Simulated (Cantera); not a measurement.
Cantera run:

```python
import numpy as np
import cantera as ct

gas_names = """
    O TiO O2 N2O
""".split()
cond_names = """
    Ti4O7(s) Ti4O7(L) TiN(s) TiN(L) TiO2(ru) TiO2(L)
""".split()


# ... load() reads the species with a 1 bar reference pressure and builds the phases ...
species = {s.name: s for s in load("nasa_gas.yaml", gas_names) + load("nasa_condensed.yaml", cond_names)}
# Each term lists the table entries of one substance; the one whose range holds T is used.
reactions = {
    'Ti4O7 = 3 O(g) + 4 TiO(g)':
        [(-1, ['Ti4O7(s)', 'Ti4O7(L)']), (3, ['O']), (4, ['TiO'])],
    '5 O2(g) + 4 TiN = 2 N2O(g) + 4 TiO2':
        [(-5, ['O2']), (-4, ['TiN(s)', 'TiN(L)']), (2, ['N2O']), (4, ['TiO2(ru)', 'TiO2(L)'])],
}


def pick(names, T):
    return next(species[n] for n in names if species[n].thermo.min_temp <= T <= species[n].thermo.max_temp)


results = []
for label, terms in reactions.items():
    print(label)
    print("     T/K   dH/kJ  dS/(J/K)   dG/kJ   log10 K")
    for T in [1300, 1400, 1500, 1600, 1700, 1800, 1900, 2000, 2100, 2200, 2300]:
        used = [(nu, pick(names, T)) for nu, names in terms]
        dH = sum(nu * s.thermo.h(T) for nu, s in used) / 1e6
        dS = sum(nu * s.thermo.s(T) for nu, s in used) / 1e3
        dG = dH - T * dS / 1e3
        logK = -dG * 1e6 / (ct.gas_constant * T * np.log(10))
        results.append((label, T, dH, dS, dG, logK, [s.name for _, s in used]))
        print(f"{T:8g} {dH:8.1f} {dS:8.1f} {dG:8.1f} {logK:8.2f}")
```

Output:

```
Ti4O7 = 3 O(g) + 4 TiO(g)
     T/K   dH/kJ  dS/(J/K)   dG/kJ   log10 K
    1300   4301.3   1129.8   2832.6  -113.81
    1400   4292.4   1123.2   2719.9  -101.48
    1500   4283.2   1116.9   2607.9   -90.81
    1600   4273.9   1110.8   2496.6   -81.50
    1700   4264.4   1105.1   2385.8   -73.30
    1800   4254.7   1099.5   2275.5   -66.03
    1900   4244.9   1094.2   2165.9   -59.54
    2000   4006.4    972.0   2062.5   -53.87
    2100   3991.3    964.6   1965.7   -48.89
    2200   3976.3    957.6   1869.6   -44.39
    2300   3961.3    951.0   1774.2   -40.29
5 O2(g) + 4 TiN = 2 N2O(g) + 4 TiO2
     T/K   dH/kJ  dS/(J/K)   dG/kJ   log10 K
    1300  -2243.3   -477.2  -1622.9    65.21
    1400  -2241.0   -475.5  -1575.3    58.77
    1500  -2238.9   -474.0  -1527.8    53.20
    1600  -2237.0   -472.8  -1480.5    48.33
    1700  -2235.4   -471.9  -1433.3    44.04
    1800  -2234.1   -471.1  -1386.1    40.22
    1900  -2233.1   -470.6  -1339.0    36.81
    2000  -2232.4   -470.2  -1292.0    33.74
    2100  -2232.0   -470.0  -1245.0    30.97
    2200  -1958.2   -341.5  -1206.9    28.65
    2300  -1950.1   -337.9  -1172.9    26.64
```

Source: NASA polynomial tables (part measured, part estimated), evaluated in Cantera. TiN: taken at fixed stoichiometry. Condensed species are held in their standard states even where they would react or evaporate.
